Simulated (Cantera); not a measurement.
Cantera run:

```python
import numpy as np
import cantera as ct

gas_names = """
    OH O3 NH3
""".split()
cond_names = """
    CrN(s) Cr(cr) Cr(L)
""".split()


# ... load() reads the species with a 1 bar reference pressure and builds the phases ...
species = {s.name: s for s in load("nasa_gas.yaml", gas_names) + load("nasa_condensed.yaml", cond_names)}
# Each term lists the table entries of one substance; the one whose range holds T is used.
reactions = {
    '3 OH(g) + CrN = O3(g) + NH3(g) + Cr':
        [(-3, ['OH']), (-1, ['CrN(s)']), (1, ['O3']), (1, ['NH3']), (1, ['Cr(cr)', 'Cr(L)'])],
}


def pick(names, T):
    return next(species[n] for n in names if species[n].thermo.min_temp <= T <= species[n].thermo.max_temp)


results = []
for label, terms in reactions.items():
    print(label)
    print("     T/K   dH/kJ  dS/(J/K)   dG/kJ   log10 K")
    for T in [300, 575, 725, 875, 1025, 1175, 1325, 1475, 1625, 1775]:
        used = [(nu, pick(names, T)) for nu, names in terms]
        dH = sum(nu * s.thermo.h(T) for nu, s in used) / 1e6
        dS = sum(nu * s.thermo.s(T) for nu, s in used) / 1e3
        dG = dH - T * dS / 1e3
        logK = -dG * 1e6 / (ct.gas_constant * T * np.log(10))
        results.append((label, T, dH, dS, dG, logK, [s.name for _, s in used]))
        print(f"{T:8g} {dH:8.1f} {dS:8.1f} {dG:8.1f} {logK:8.2f}")
```

It prints:

```
3 OH(g) + CrN = O3(g) + NH3(g) + Cr
     T/K   dH/kJ  dS/(J/K)   dG/kJ   log10 K
     300     95.0   -133.3    135.0   -23.51
     575     87.4   -152.2    174.9   -15.89
     725     85.5   -155.2    198.0   -14.27
     875     84.4   -156.6    221.4   -13.22
    1025     84.0   -157.0    245.0   -12.48
    1175     84.1   -157.0    268.5   -11.94
    1325     84.6   -156.6    292.0   -11.51
    1475     85.7   -155.8    315.5   -11.17
    1625     87.5   -154.6    338.7   -10.89
    1775     90.1   -153.1    361.8   -10.65
```

Source: NASA polynomial tables (part measured, part estimated), evaluated in Cantera. Condensed species are held in their standard states even where they would react or evaporate.
